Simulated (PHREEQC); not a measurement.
Dissolve 80 mmol/kgw ZnCl2 and 1.7 mmol/kgw NaCl at 20 °C. Closed to the air; pH follows from the charge balance.

The numbers come from PHREEQC with the ion-association model, phreeqc.dat.

### Question
Give the saturation index SI = log(IAP/K) of Zn(OH)2(e) (Zn(OH)2), Halite (NaCl), before anything precipitates. Which could form?

### Answer
Zn(OH)2(e) -3.05; Halite -5.43. All of them are undersaturated. (pH 5.07.)
